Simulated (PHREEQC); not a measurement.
PHREEQC input (ion-association model, phreeqc.dat):

```
SOLUTION 1
  temp 25
  units mmol/kgw
  pH 7 charge
  C(4) 0.39
  Na 0.78
  Cl 110
  Mg 55
END
USE solution 1
INCREMENTAL_REACTIONS true
KINETICS 1
  Pyrite
    -m0 0.087
    -parms 1.2 0.67 0.5 -0.11
  -steps 4.375e+06 4.375e+06 4.37e+06 4.38e+06 4.38e+06 4.37e+06 4.37e+06 4.38e+06 4.38e+06 4.37e+06 4.37e+06 4.38e+06 4.38e+06 4.37e+06 4.37e+06 4.38e+06
  -cvode true
EQUILIBRIUM_PHASES 1
  Fe(OH)3(a) 0 0
  Halite 0 0
  O2(g) -0.68 10
SELECTED_OUTPUT 1
  -reset false
  -pH true
  -pe true
  -ionic_strength true
  -water true
  -kinetic_reactants Pyrite
  -totals C Cl Fe Mg Na S C(-4) C(4) Fe(2) Fe(3)
    S(-2) S(6)
  -molalities H+ Mg+2 Na+ Fe+2 Cl- CO3-2 SO4-2 OH- O2 HCO3-
    CO2 (CO2)2 HSO4- S-2 HS- H2S MgOH+ MgCO3 MgHCO3+ MgSO4
    NaOH NaCO3- NaHCO3 NaSO4- FeOH+ Fe(OH)3- FeCl+ FeCO3 FeHCO3+ FeSO4
    FeHSO4+ Fe(HS)2 Fe(HS)3- Fe+3 FeOH+2 Fe(OH)2+ Fe(OH)3 Fe(OH)4- Fe(OH)2 Fe2(OH)2+4
    Fe3(OH)4+5 FeCl+2 FeCl2+ FeCl3 FeSO4+ FeHSO4+2 Fe(SO4)2-
  -equilibrium_phases Fe(OH)3(a) Halite
  -saturation_indices Pyrite
PRINT
  -reset false
END
```

Selected output (columns that matter, 14 of 16 rows; time (s) added in front):

```
time (s)	pH	mu	C	Cl	Fe	Mg	Na	S	m_H+	m_Mg+2	m_Na+	si_Pyrite	k_Pyrite	dk_Pyrite
4.375e+06	2.909	0.16877	0.00039001	0.11	0.0015084	0.055001	0.00078001	0.0030168	0.0015333	0.053415	0.00077858	-224.85	0.085492	-0.0015084
8.75e+06	2.6571	0.17133	0.00039001	0.11	0.0027178	0.055002	0.00078002	0.0054355	0.0027406	0.052406	0.00077762	-223.83	0.084282	-0.0012093
1.312e+07	2.5209	0.17345	0.00039002	0.11	0.00386	0.055002	0.00078003	0.0077201	0.0037521	0.051589	0.00077681	-223.28	0.08314	-0.0011422
1.75e+07	2.427	0.17533	0.00039002	0.11001	0.0049625	0.055003	0.00078004	0.009925	0.0046608	0.050888	0.00077609	-222.92	0.082038	-0.0011024
2.625e+07	2.2976	0.1787	0.00039003	0.11001	0.0070735	0.055004	0.00078006	0.014147	0.0062845	0.049712	0.00077483	-222.43	0.079927	-0.0010408
3.062e+07	2.2492	0.18027	0.00039003	0.11001	0.0080916	0.055004	0.00078006	0.016183	0.0070277	0.049204	0.00077427	-222.25	0.078909	-0.001018
3.5e+07	2.2076	0.18179	0.00039003	0.11001	0.0090917	0.055005	0.00078007	0.018183	0.0077374	0.048735	0.00077374	-222.1	0.077909	-0.00099995
3.938e+07	2.1712	0.18327	0.00039004	0.11001	0.010073	0.055005	0.00078008	0.020147	0.0084164	0.048299	0.00077323	-221.96	0.076928	-0.00098153
4.375e+07	2.1391	0.18472	0.00039004	0.11001	0.011036	0.055006	0.00078008	0.022072	0.0090669	0.047893	0.00077275	-221.85	0.075965	-0.00096245
4.812e+07	2.1103	0.18613	0.00039004	0.11001	0.011983	0.055006	0.00078009	0.023966	0.0096929	0.047512	0.00077229	-221.75	0.075018	-0.00094685
5.688e+07	2.0603	0.18892	0.00039005	0.11001	0.013838	0.055007	0.0007801	0.027677	0.010883	0.046813	0.00077141	-221.57	0.073163	-0.00092054
6.125e+07	2.0385	0.19028	0.00039005	0.11002	0.014744	0.055008	0.00078011	0.029488	0.011447	0.046491	0.000771	-221.49	0.072258	-0.00090537
6.562e+07	2.0184	0.19162	0.00039006	0.11002	0.015637	0.055008	0.00078011	0.031274	0.011993	0.046186	0.0007706	-221.42	0.071365	-0.00089293
7e+07	1.9997	0.19296	0.00039006	0.11002	0.01652	0.055008	0.00078012	0.033041	0.012525	0.045894	0.00077022	-221.36	0.070482	-0.00088303
```
